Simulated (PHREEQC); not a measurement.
Part of a PHREEQC output (ion-association model, wateq4f.dat) (species under 1e-09 mol/kgw left out):

```
Initial solution 1.

-----------------------------Solution composition------------------------------

	Elements           Molality       Moles

	Mg                2.100e-03   2.100e-03
	S(6)              2.100e-03   2.100e-03

----------------------------Description of solution----------------------------

                                       pH  =   6.942      Charge balance
                                       pe  =   4.000
                        Activity of water  =   1.000
                 Ionic strength (mol/kgw)  =   6.966e-03
                       Mass of water (kg)  =   1.000e+00
                 Total alkalinity (eq/kg)  =   4.200e-19
                       Temperature (°C)  =  25.00
                  Electrical balance (eq)  =  -7.087e-15
 Percent error, 100*(Cat-|An|)/(Cat+|An|)  =  -0.00
                               Iterations  =   4
                                  Total H  = 1.110124e+02
                                  Total O  = 5.551462e+01

----------------------------Distribution of species----------------------------

                                               Log       Log       Log    mole V
   Species          Molality    Activity  Molality  Activity     Gamma  cm³/mol

   H+              1.237e-07   1.143e-07    -6.908    -6.942    -0.034      0.00
   OH-             9.575e-08   8.756e-08    -7.019    -7.058    -0.039     (0)
   H2O             5.551e+01   9.999e-01     1.744    -0.000     0.000     18.07
Mg            2.100e-03
   Mg+2            1.741e-03   1.243e-03    -2.759    -2.906    -0.147     (0)
   MgSO4           3.585e-04   3.591e-04    -3.445    -3.445     0.001     (0)
   MgOH+           4.288e-08   3.946e-08    -7.368    -7.404    -0.036     (0)
S(6)          2.100e-03
   SO4-2           1.741e-03   1.233e-03    -2.759    -2.909    -0.150     (0)
   MgSO4           3.585e-04   3.591e-04    -3.445    -3.445     0.001     (0)
   HSO4-           1.495e-08   1.370e-08    -7.825    -7.863    -0.038     (0)

------------------------------Saturation indices-------------------------------

  Phase               SI** log IAP   log K(298 K,   1 atm)

  Brucite          -5.86     10.98   16.84  Mg(OH)2
  Epsomite         -3.67     -5.81   -2.14  MgSO4:7H2O
  H2(g)           -21.88    -25.03   -3.15  H2
  H2O(g)           -1.51     -0.00    1.51  H2O
  O2(g)           -39.42    -42.31   -2.89  O2

**For a gas, SI = log10(fugacity). Fugacity = pressure * phi / 1 atm.
  For ideal gases, phi = 1.
```

Problem. What share of the S does its main species hold, and what mean charge does dissolved S carry?

Solution. SO4-2 holds 83 % of the S; over all its species the charge per S is -1.66.

No solid was allowed to form. Species that the database lacks are ignored. Rows of some solids may be left out of the saturation table. The pe isn't typed and stays at its default of 4, so the indices of metals, sulfur and redox gases mean little.
